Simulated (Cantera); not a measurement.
An adiabatic, constant-volume homogeneous reactor starts with C2H4 : O2 : N2 = 1 : 4.69 : 14.1 (molar parts), equivalence ratio 0.64, at 1000 K and 10.0 bar. Integrator tolerance rtol = 1e-08.

Cantera simulation using GRI-Mech 3.0 (53 species, 325 reactions); the numbers are that mechanism's predictions, not measurements. GRI-Mech 3.0 was tuned for natural gas; its chemistry of ethylene as a main component is partial and can be far from experiment.

What does this change do: O2 4.69 to 2 parts?


| quantity | before | after |
|---|---|---|
| time of steepest temperature rise | 60.0 ms | 0.144 s |
| temperature at 0.200 s | 2859 K | 2499 K |
| equilibrium temperature | 2859 K | 2499 K |
| x(C2H4) at 0.200 s | <1e-12 (gas-phase equilibrium <1e-12) | <1e-12 (gas-phase equilibrium <1e-12) |
| x(O2) at 0.200 s | 0.0751 (gas-phase equilibrium 0.0751) | 8.26e-6 (gas-phase equilibrium 8.26e-6) |
| x(H2) at 0.200 s | 0.00170 (gas-phase equilibrium 0.00170) | 0.0315 (gas-phase equilibrium 0.0315) |
| x(O) at 0.200 s | 0.00349 (gas-phase equilibrium 0.00349) | 8.11e-6 (gas-phase equilibrium 8.11e-6) |
| x(HCO) at 0.200 s | 2.32e-8 (gas-phase equilibrium 2.32e-8) | 2.58e-7 (gas-phase equilibrium 2.58e-7) |
| x(CH2CO) at 0.200 s | <1e-12 (gas-phase equilibrium <1e-12) | <1e-12 (gas-phase equilibrium <1e-12) |
| x(CO) at 0.200 s | 0.0116 (gas-phase equilibrium 0.0116) | 0.0788 (gas-phase equilibrium 0.0788) |

What does this change do: O2 4.69 to 2.1 parts?


```
quantity                                                            before                                    after
---------------------------------  ---------------------------------------  ---------------------------------------
time of steepest temperature rise                                  60.0 ms                                  0.139 s
temperature at 0.200 s                                              2859 K                                   2575 K
equilibrium temperature                                             2859 K                                   2575 K
x(C2H4) at 0.200 s                   <1e-12 (gas-phase equilibrium <1e-12)    <1e-12 (gas-phase equilibrium <1e-12)
x(O2) at 0.200 s                     0.0751 (gas-phase equilibrium 0.0751)  2.76e-5 (gas-phase equilibrium 2.76e-5)
x(H2) at 0.200 s                   0.00170 (gas-phase equilibrium 0.00170)    0.0260 (gas-phase equilibrium 0.0260)
x(O) at 0.200 s                    0.00349 (gas-phase equilibrium 0.00349)  2.11e-5 (gas-phase equilibrium 2.11e-5)
x(HCO) at 0.200 s                  2.32e-8 (gas-phase equilibrium 2.32e-8)  2.75e-7 (gas-phase equilibrium 2.75e-7)
x(CH2CO) at 0.200 s                  <1e-12 (gas-phase equilibrium <1e-12)    <1e-12 (gas-phase equilibrium <1e-12)
x(CO) at 0.200 s                     0.0116 (gas-phase equilibrium 0.0116)    0.0735 (gas-phase equilibrium 0.0735)
```
